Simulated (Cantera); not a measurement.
A Cantera script and its output.

```python
import numpy as np
import cantera as ct

gas = ct.Solution("gri30.yaml")
gas.TPX = 1523, 52000, {'C2H6': 0.0037, 'O2': 0.0043, 'N2': 1}
reactor = ct.IdealGasConstPressureReactor(gas, energy="off", clone=False)
net = ct.ReactorNet([reactor])
net.rtol, net.atol = 1e-08, 1e-18
show = ['C2H6', 'O2', 'NO2', 'N2O', 'CH2CO', 'O']
times = np.geomspace(0.0005, 6, 14)

steps = ct.SolutionArray(gas, extra=["t"])
rows = []
print(f"{'t/s':>10s}{'T/K':>9s}{'P/Pa':>11s}" + "".join(f"{s:>11s}" for s in show))
for t in times:
    while net.time < t:
        t_next = net.step()
        steps.append(gas.state, t=t_next)
    rows.append([np.interp(t, steps.t, y) for y in (steps.T, steps.P, *steps(*show).X.T)])
    print(f"{t:10.3e}{rows[-1][0]:9.1f}{rows[-1][1]:11.4g}" + "".join(f"{x:11.3e}" for x in rows[-1][2:]))
rate = np.gradient(steps.T, steps.t)
print("integrator steps:", len(steps.t))
if steps.T.max() > steps.T[0] + 200:
    print(f"time of steepest temperature rise: {steps.t[rate.argmax()]:.4e} s")
gas.TPX = 1523, 52000, {'C2H6': 0.0037, 'O2': 0.0043, 'N2': 1}
gas.equilibrate("TP")
print(f"equilibrium (TP): T = {gas.T:.1f} K  " + "  ".join(f"{s} {gas[s].X[0]:.3e}" for s in show))
```

It prints:

```
       t/s      T/K       P/Pa       C2H6         O2        NO2        N2O      CH2CO          O
 5.000e-04   1523.0    5.2e+04  6.701e-04  3.623e-03  1.646e-11  6.508e-10  5.455e-05  4.467e-06
 1.030e-03   1523.0    5.2e+04  1.669e-05  2.145e-03  3.437e-11  1.906e-09  6.037e-05  7.533e-06
 2.121e-03   1523.0    5.2e+04  2.159e-06  5.316e-04  1.305e-11  2.900e-09  6.137e-06  2.144e-06
 4.368e-03   1523.0    5.2e+04  1.223e-06  1.410e-04  5.665e-12  2.901e-09  2.471e-06  2.344e-07
 8.997e-03   1523.0    5.2e+04  6.656e-07  5.567e-05  4.257e-12  2.366e-09  1.797e-06  3.639e-08
 1.853e-02   1523.0    5.2e+04  2.977e-07  2.566e-05  3.401e-12  1.660e-09  1.303e-06  7.770e-09
 3.817e-02   1523.0    5.2e+04  1.224e-07  1.197e-05  2.416e-12  9.680e-10  8.074e-07  1.889e-09
 7.861e-02   1523.0    5.2e+04  5.115e-08  5.146e-06  1.408e-12  4.581e-10  4.406e-07  4.714e-10
 1.619e-01   1523.0    5.2e+04  2.580e-08  1.779e-06  5.910e-13  2.084e-10  2.482e-07  1.132e-10
 3.334e-01   1523.0    5.2e+04  1.839e-08  3.502e-07  1.368e-13  1.367e-10  1.751e-07  2.288e-11
 6.868e-01   1523.0    5.2e+04  1.718e-08  1.730e-08  2.172e-14  1.215e-10  1.564e-07  6.179e-12
 1.414e+00   1523.0    5.2e+04  1.754e-08  4.047e-11  1.390e-14  1.128e-10  1.493e-07  5.171e-12
 2.913e+00   1523.0    5.2e+04  1.828e-08  1.110e-12  1.079e-14  9.861e-11  1.403e-07  4.934e-12
 6.000e+00   1523.0    5.2e+04  1.916e-08  1.008e-12  7.296e-15  7.959e-11  1.293e-07  4.719e-12
integrator steps: 1593
equilibrium (TP): T = 1523.0 K  C2H6 1.625e-23  O2 1.121e-13  NO2 2.942e-18  N2O 5.493e-14  CH2CO 1.049e-16  O 2.578e-12
```

Detailed kinetics in Cantera: GRI-Mech 3.0 (53 species, 325 reactions).
